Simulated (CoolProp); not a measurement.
A single-stage vapour-compression cycle with CF3OCH3 (HFE-143m): evaporating at 291.15 K (dew point), condensing at 339.15 K (bubble point), superheat 8 K, subcooling 8 K, compressor efficiency 0.6, no pressure losses. Each further row changes one setting.

Model: reference Helmholtz-energy equation of state, Akasaka 2012, in CoolProp.

```
case                              cooling COP  pressure ratio  discharge temperature (K)  refrigerating effect (kJ/kg)  volumetric capacity (kJ/m³)
--------------------------------  -----------  --------------  -------------------------  ----------------------------  ---------------------------
as stated                                2.89            3.52                      360.6                           131                         2790
evaporating temperature 296.15 K         3.37            3.02                      358.9                           134                         3320
condensing temperature 334.15 K          3.36            3.14                      354.7                           139                         2960
subcooling 13 K                          3.07            3.52                      360.6                           139                         2960
superheat 18 K                           2.94            3.52                      371.0                           142                         2870
compressor efficiency 0.5                2.41            3.52                      367.7                           131                         2790
```
